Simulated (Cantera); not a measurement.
Cantera run, input and output.

```python
import numpy as np
import cantera as ct

gas = ct.Solution("gri30.yaml")
gas.TPX = 1223, 1600000, {'C2H6': 0.0073, 'O2': 0.0048, 'N2': 1}
inlet = ct.Reservoir(gas, clone=True)

reactor = ct.IdealGasConstPressureReactor(gas, energy="off", clone=False)
exhaust = ct.Reservoir(gas, clone=True)
tau = [6.8, 3.2, 1.5, 0.74, 0.35, 0.17, 0.081, 0.039, 0.018, 0.0088][0]
for a, b in ((inlet, reactor), (reactor, exhaust)):
    ct.MassFlowController(a, b, mdot=lambda t: reactor.mass / tau)
net = ct.ReactorNet([reactor])
show = ['C2H6', 'O2', 'CH2', 'C2H4', 'H', 'H2', 'CH4']

rows = []
print(f"{'tau/s':>10s}{'T/K':>9s}" + "".join(f"{s:>11s}" for s in show))
for tau in [6.8, 3.2, 1.5, 0.74, 0.35, 0.17, 0.081, 0.039, 0.018, 0.0088]:
    net.initial_time = 0.0
    net.advance(30 * tau)
    before = gas.X
    net.advance(40 * tau)
    drift = np.max(np.abs(gas.X - before) / (gas.X + 1e-9))
    rows.append([gas.T, *gas[show].X, drift])
    print(f"{tau:10.3e}{gas.T:9.1f}" + "".join(f"{x:11.3e}" for x in gas[show].X))
```

It prints:

```
     tau/s      T/K       C2H6         O2        CH2       C2H4          H         H2        CH4
 6.800e+00   1223.0  5.503e-05  3.102e-05  5.009e-11  1.361e-03  5.439e-08  8.436e-03  3.320e-03
 3.200e+00   1223.0  7.468e-05  4.559e-05  8.664e-11  1.463e-03  7.707e-08  8.641e-03  3.079e-03
 1.500e+00   1223.0  1.027e-04  6.726e-05  1.515e-10  1.565e-03  1.093e-07  8.744e-03  2.875e-03
 7.400e-01   1223.0  1.399e-04  9.680e-05  2.557e-10  1.670e-03  1.509e-07  8.751e-03  2.701e-03
 3.500e-01   1223.0  1.966e-04  1.427e-04  4.425e-10  1.800e-03  2.113e-07  8.666e-03  2.518e-03
 1.700e-01   1223.0  2.763e-04  2.084e-04  7.367e-10  1.951e-03  2.897e-07  8.486e-03  2.327e-03
 8.100e-02   1223.0  3.956e-04  3.094e-04  1.197e-09  2.137e-03  3.953e-07  8.186e-03  2.102e-03
 3.900e-02   1223.0  5.674e-04  4.610e-04  1.816e-09  2.351e-03  5.276e-07  7.759e-03  1.841e-03
 1.800e-02   1223.0  8.336e-04  7.096e-04  2.570e-09  2.597e-03  6.975e-07  7.139e-03  1.517e-03
 8.800e-03   1223.0  1.190e-03  1.062e-03  3.171e-09  2.816e-03  8.743e-07  6.387e-03  1.180e-03
```

Model: GRI-Mech 3.0 (53 species, 325 reactions), integrated in Cantera. GRI-Mech 3.0 stops at C3 and has no aromatics, soot or wall deposition, so with more carbon than oxygen in the feed, carbon stays in small species such as C2H2 where larger ones or solid carbon would form. The pressure lies above the range GRI-Mech 3.0 was tuned for (to about 10 atm).
